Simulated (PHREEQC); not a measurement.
PHREEQC input (Pitzer model, pitzer.dat):

```
SOLUTION 1
  temp 25
  units mol/kgw
  pH 7 charge
  Br 0.031
  Li 0.031
END
```

Output (species under 1e-12 mol/kgw left out):

```
Initial solution 1.

-----------------------------Solution composition------------------------------

	Elements           Molality       Moles

	Br                3.100e-02   3.100e-02
	Li                3.100e-02   3.100e-02

----------------------------Description of solution----------------------------

                                       pH  =   6.987      Charge balance
                                       pe  =   4.000
    Specific Conductance (µS/cm,  25°C)  = 3156
                        Density (g/cm³)  =   0.99900
                               Volume (L)  =   1.00370
                        Activity of water  =   0.999
                 Ionic strength (mol/kgw)  =   3.100e-02
                       Mass of water (kg)  =   1.000e+00
                 Total alkalinity (eq/kg)  =   1.059e-17
                       Temperature (°C)  =  25.00
                  Electrical balance (eq)  =  -4.005e-15
 Percent error, 100*(Cat-|An|)/(Cat+|An|)  =  -0.00
                               Iterations  =   4
                         Gamma iterations  =   3
                      Osmotic coefficient  =   0.95407
                         Density of water  =   0.99704
                                  Total H  = 1.110124e+02
                                  Total O  = 5.550622e+01

----------------------------Distribution of species----------------------------

                                                    MacInnes  MacInnes
                                MacInnes       Log       Log       Log    mole V
   Species          Molality    Activity  Molality  Activity     Gamma  cm³/mol

   OH-             1.187e-07   9.821e-08    -6.926    -7.008    -0.082     -3.94
   H+              1.187e-07   1.030e-07    -6.926    -6.987    -0.062      0.00
   H2O             5.551e+01   9.989e-01     1.744    -0.000     0.000     18.07
Br            3.100e-02
   Br-             3.100e-02   2.616e-02    -1.509    -1.582    -0.074     24.80
Li            3.100e-02
   Li+             3.100e-02   2.672e-02    -1.509    -1.573    -0.065     -1.27

------------------------------Saturation indices-------------------------------

  Phase               SI** log IAP   log K(298 K,   1 atm)

  H2O(g)           -1.50     -0.00    1.50  H2O

**For a gas, SI = log10(fugacity). Fugacity = pressure * phi / 1 atm.
  For ideal gases, phi = 1.
```

No solid was allowed to form. Rows of some solids may be left out of the saturation table. The pe isn't typed and stays at its default of 4, so the indices of metals, sulfur and redox gases mean little.
